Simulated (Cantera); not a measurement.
An adiabatic, constant-pressure homogeneous reactor starts with C2H4 : O2 : N2 = 1 : 4.92 : 18.5 (molar parts), equivalence ratio 0.61, at 1625 K and 14.0 bar.

Detailed kinetics in Cantera: GRI-Mech 3.0 (53 species, 325 reactions). GRI-Mech 3.0 was tuned for natural gas; its chemistry of ethylene as a main component is partial and can be far from experiment. The pressure lies above the range GRI-Mech 3.0 was tuned for (to about 10 atm).

Task: Predict: time of steepest temperature rise; temperature at 2.00 s; equilibrium temperature; x(O2) at 2.00 s; x(N2O) at 2.00 s; x(OH) at 2.00 s; x(NO2) at 2.00 s.

Result: 
| Property | Value |
|---|---|
| time of steepest temperature rise | 2.74 µs |
| temperature at 2.00 s | 2788 K |
| equilibrium temperature | 2788 K |
| x(O2) at 2.00 s | 0.0692 (gas-phase equilibrium 0.0692) |
| x(N2O) at 2.00 s | 4.10e-6 (gas-phase equilibrium 4.10e-6) |
| x(OH) at 2.00 s | 0.0109 (gas-phase equilibrium 0.0109) |
| x(NO2) at 2.00 s | 2.94e-5 (gas-phase equilibrium 2.94e-5) |
